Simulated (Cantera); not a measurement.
Feed: 1 mol SiC, 0.0045 mol O₂, 240 mol H₂.

Method: chemical equilibrium by Gibbs-energy minimisation in Cantera with the NASA 1993 tables (ideal gas, pure condensed phases). Candidate condensed phases: C, C₆H₆, C₇H₈, C₈H₁₈, H₂O, Si, SiC, SiO₂; 123 gas species. Mutual solubility and eutectic melting of coexisting phases are not modelled. The tables hold silica as quartz up to 1696 K and as liquid above; real silica turns to tridymite and cristobalite and melts near 1996 K. The numbers say what is thermodynamically allowed, not how fast it happens.

Question: What condenses at these points (T in K, P in Pa): (1073, 130000); (1598, 320); (1073, 42); (1748, 18000); (1523, 1000000); (1973, 2400); (1523, 42); (1748, 5.6)?

Answer: 
| T (K) | P in Pa | condensed phases | Si condensed (%) |
|---|---|---|---|
| 1073 | 130000 | Si + SiC + SiO₂ | 100.0 |
| 1598 | 320 | SiC | 99.5 |
| 1073 | 42 | SiC + SiO₂ | 99.9 |
| 1748 | 18000 | SiC | 99.3 |
| 1523 | 1000000 | Si + SiC | 98.9 |
| 1973 | 2400 | SiC | 94.7 |
| 1523 | 42 | SiC | 99.5 |
| 1748 | 5.6 | C + SiC | 87.6 |
